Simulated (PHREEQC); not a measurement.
Predominance of Si at 25 °C: total Si 5e-05 mol/kgw, in an inert sodium salt; pH is set by adding NaOH or an inert acid, and the ionic strength runs from 0.010 to 0.32 mol/kgw over the map. No CO2 enters from the air. The second axis is log10 of total F in mol/kgw; Si is present as Si, under 0.21 atm of O2. The run lets Quartz precipitate or redissolve, and no other solid.  Each point names the form that holds most of the Si.

Model: ion-association model, wateq4f.dat, run in PHREEQC.

```
log total F | pH from 2 to 12 in steps of 0.62
    -1 | C  C  C  C  C  C  C  A  A  A  A  A  A  B  B  B  B
 -1.42 | C  C  C  C  C  C  A  A  A  A  A  A  A  B  B  B  B
 -1.83 | C  C  C  C  C  A  A  A  A  A  A  A  A  B  B  B  B
 -2.25 | C  C  C  C  A  A  A  A  A  A  A  A  A  B  B  B  B
 -2.67 | A  A  A  A  A  A  A  A  A  A  A  A  A  B  B  B  B
 -3.08 | A  A  A  A  A  A  A  A  A  A  A  A  A  B  B  B  B
  -3.5 | A  A  A  A  A  A  A  A  A  A  A  A  A  B  B  B  B
 -3.92 | A  A  A  A  A  A  A  A  A  A  A  A  A  B  B  B  B
 -4.33 | A  A  A  A  A  A  A  A  A  A  A  A  A  B  B  B  B
 -4.75 | A  A  A  A  A  A  A  A  A  A  A  A  A  B  B  B  B
 -5.17 | A  A  A  A  A  A  A  A  A  A  A  A  A  B  B  B  B
 -5.58 | A  A  A  A  A  A  A  A  A  A  A  A  A  B  B  B  B
    -6 | A  A  A  A  A  A  A  A  A  A  A  A  A  B  B  B  B
```

Key: A = H4SiO4 (aq), B = H3SiO4-, C = SiF6-2.

Phases and species missing from the database can't appear, and slow reactions may keep a real system off this map. SiF6-2 is the database's only silicon fluoride.
